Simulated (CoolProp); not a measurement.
The fluid at 298.15 K and 2.03 MPa is throttled through a valve to 1.15 MPa with no heat exchange. The same conditions are run with several fluids, on thermodynamics alone (safety and materials aside).

The numbers come from the reference Helmholtz-energy equation of state of each fluid (methanol: de Reuck 1993; propyne: Polt 1992; chloromethane (R40): Thol 2014; R115: Lemmon 2016; n-dodecane: Lemmon 2004) in CoolProp. The equations of Platzer and Polt are older, rougher fits.

### Question
Rank methanol, propyne, chloromethane (R40), R115, n-dodecane by temperature change (K), highest first.

### Answer
n-dodecane (+0.4), methanol (+0.3), chloromethane (R40) (+0.2), propyne (+0.1), R115 (-0.1)

```tsv
fluid	final density (kg/m³)
methanol	787
propyne	612
chloromethane (R40)	913
R115	1290
n-dodecane	746
```
